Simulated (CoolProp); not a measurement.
A single-stage vapour-compression cycle with the fluid: evaporating at 309.15 K (dew point), condensing at 329.15 K (bubble point), superheat 2 K, subcooling 0 K, compressor efficiency 0.6, no pressure losses. The same conditions are run with several fluids, on thermodynamics alone (safety and materials aside).

Values from CoolProp's reference Helmholtz-energy equation of state of each fluid (carbonyl sulfide: Lemmon 2006; chlorine: Thol 2021; CH2F2 (R32): Tillner-Roth 1997; cis-2-butene: Lemmon 2005; R21: Platzer 1990; R1234yf: Lemmon 2022). The equations of Platzer and Polt are older, rougher fits.

Q: Rank carbonyl sulfide, chlorine, CH2F2 (R32), cis-2-butene, R21, R1234yf by cooling COP, highest first.

A: R21 (8.64), cis-2-butene (8.51), chlorine (8.33), carbonyl sulfide (7.88), R1234yf (7.55), CH2F2 (R32) (7.22)

```csv
fluid,pressure ratio,discharge temperature (K),refrigerating effect (kJ/kg),volumetric capacity (kJ/m³)
carbonyl sulfide,1.54,353.5,204,9800
chlorine,1.60,367.3,219,7120
CH2F2 (R32),1.60,350.5,206,13100
cis-2-butene,1.74,340.1,337,2390
R21,1.79,351.7,203,2260
R1234yf,1.63,334.6,108,5510
```
